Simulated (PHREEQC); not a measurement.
A solution holds 0.28 mol/kgw H2SO4 and 0.16 mol/kgw Na2SO4, at 25 °C. Closed to the air; pH follows from the charge balance.

Equilibrium calculation in PHREEQC: Pitzer model, pitzer.dat.

### Question
Give the saturation index SI = log(IAP/K) of Thenardite (Na2SO4), Mirabilite (Na2SO4:10H2O), before anything precipitates. Which could form?

### Answer
Thenardite -2.96; Mirabilite -2.09. All of them are undersaturated. (pH 0.73.)

A positive SI says that a solid can form, not how fast.
